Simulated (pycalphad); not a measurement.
Source of the numbers: pycalphad with the COST 507 light-alloy database (1999); pressure 1 atm. The data set is of 1999 and partly superseded. Phase fractions are per mole of atoms.

Give the equilibrium state of Al-10.12Si-0.3116C (wt.%) at 1000 K.

LIQUID, fraction 0.984, with 10.1 Si, <0.01 C wt.%; AL4SIC4, fraction 0.016, with 15.3 Si, 26.1 C wt.%.

Give the equilibrium state of Al-10.12Si-0.3116C (wt.%) at 1800 K.


```
T = 1800.00 K, P = 101325 Pa, N = 1 mol of atoms
G = -112385 J/mol, H = 58352 J/mol, S = 94.85 J/(mol K)  (SER reference)
chemical potentials (J/mol): Al -111456, Si -124245, C -66647
phase             fraction      x(Al)      x(Si)       x(C)
LIQUID              0.9906     0.8989     0.0981     0.0030
AL4C3               0.0094     0.5658     0.0056     0.4286
```

Database names, with the compositions (at.%) that they take in these runs: AL4C3: Al 57 C 43 Si 1; AL4SIC4: Al 44 C 44 Si 11.
